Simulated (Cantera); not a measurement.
Source: NASA polynomial tables (part measured, part estimated), evaluated in Cantera. Values are per mole of reaction as written; species without (g) are pure solids or liquids, kept so even where they would boil at 1 bar.

Between 1275 and 1575 K, where is each reaction favourable under standard conditions?
- Cr2O3 + 7 NO(g) ⇌ 2 CrN + 5 NO2(g)


- Cr2O3 + 7 NO(g) ⇌ 2 CrN + 5 NO2(g): ΔG° is 802 kJ at 1275 K and 890 kJ at 1575 K; it stays positive (K < 1). ΔH° is 432 kJ and ΔS° -291 J/K at 1575 K.
